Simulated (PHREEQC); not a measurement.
PHREEQC input (ion-association model, phreeqc.dat):

```
SOLUTION 1
  temp 70
  units mol/kgw
  pH 7 charge
  Br 0.118
  Zn 0.059
END
```

Output (species under 1e-08 mol/kgw left out):

```
Initial solution 1.

-----------------------------Solution composition------------------------------

	Elements           Molality       Moles

	Br                1.180e-01   1.180e-01
	Zn                5.900e-02   5.900e-02

----------------------------Description of solution----------------------------

                                       pH  =   4.711      Charge balance
                                       pe  =   4.000
    Specific Conductance (µS/cm,  70°C)  = 23794
                        Density (g/cm³)  =   0.98937
                               Volume (L)  =   1.02417
                        Activity of water  =   0.997
                 Ionic strength (mol/kgw)  =   1.760e-01
                       Mass of water (kg)  =   1.000e+00
                 Total alkalinity (eq/kg)  =  -5.140e-16
                       Temperature (°C)  =  70.00
                  Electrical balance (eq)  =   2.973e-14
 Percent error, 100*(Cat-|An|)/(Cat+|An|)  =   0.00
                               Iterations  =   8
                                  Total H  = 1.110125e+02
                                  Total O  = 5.550624e+01

----------------------------Distribution of species----------------------------

                                               Log       Log       Log    mole V
   Species          Molality    Activity  Molality  Activity     Gamma  cm³/mol

   H+              2.465e-05   1.944e-05    -4.608    -4.711    -0.103      0.00
   OH-             1.189e-08   8.288e-09    -7.925    -8.082    -0.157     -3.49
   H2O             5.551e+01   9.970e-01     1.744    -0.001     0.000     18.43
Br            1.180e-01
   Br-             1.175e-01   8.045e-02    -0.930    -1.094    -0.165     25.46
   ZnBr+           4.775e-04   3.495e-04    -3.321    -3.457    -0.135     (0)
   ZnBr2           1.075e-05   1.119e-05    -4.969    -4.951     0.018     (0)
Zn            5.900e-02
   Zn+2            5.849e-02   1.652e-02    -1.233    -1.782    -0.549    -26.73
   ZnBr+           4.775e-04   3.495e-04    -3.321    -3.457    -0.135     (0)
   ZnOH+           2.463e-05   1.803e-05    -4.608    -4.744    -0.135     (0)
   ZnBr2           1.075e-05   1.119e-05    -4.969    -4.951     0.018     (0)

------------------------------Saturation indices-------------------------------

  Phase               SI** log IAP   log K(343 K,   1 atm)

  H2(g)           -17.61    -20.74   -3.14  H2
  H2O(g)           -0.52     -0.00    0.51  H2O
  O2(g)           -35.19    -38.28   -3.09  O2
  Zn(OH)2(e)       -3.86      7.64   11.50  Zn(OH)2

**For a gas, SI = log10(fugacity). Fugacity = pressure * phi / 1 atm.
  For ideal gases, phi = 1.
```

Precipitation was switched off in this run. Away from 25 °C the constants follow the database's enthalpies or fits; those with neither stay at their 25 °C values. Rows of some solids may be left out of the saturation table. The pe isn't typed and stays at its default of 4, so the indices of metals, sulfur and redox gases mean little. Solids whose constants lack an enthalpy keep their 25 °C log K in the table.
